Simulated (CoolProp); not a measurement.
A single-stage vapour-compression cycle with the fluid: evaporating at 313.15 K (dew point), condensing at 370.15 K (bubble point), superheat 0 K, subcooling 0 K, compressor efficiency 0.85, no pressure losses. The same conditions are run with several fluids, on thermodynamics alone (safety and materials aside).

Computed with CoolProp (reference Helmholtz-energy equation of state of each fluid (diethyl ether: Thol 2014; R152A: Outcalt 1996; R21: Platzer 1990; n-butane: Bücker 2006; n-perfluoropentane: Gao 2022; R1224YDZ: Akasaka 2023)). The equations of Platzer and Polt are older, rougher fits.

### Question
Rank diethyl ether, R152A, R21, n-butane, n-perfluoropentane, R1224YDZ by cooling COP, highest first.

### Answer
R21 (3.72), diethyl ether (3.37), R1224YDZ (3.10), n-butane (3.08), R152A (2.80), n-perfluoropentane (1.74)

| fluid | pressure ratio | discharge temperature (K) | refrigerating effect (kJ/kg) | volumetric capacity (kJ/m³) |
|---|---|---|---|---|
| diethyl ether | 4.97 | 370.2 | 210 | 776 |
| R152A | 3.64 | 387.1 | 136 | 3850 |
| R21 | 4.22 | 394.1 | 157 | 1990 |
| n-butane | 3.80 | 370.1 | 188 | 1770 |
| n-perfluoropentane | 4.88 | 370.1 | 22.2 | 392 |
| R1224YDZ | 4.45 | 370.2 | 84.8 | 1290 |

The compression ends wet for: diethyl ether; n-butane; n-perfluoropentane; R1224YDZ.
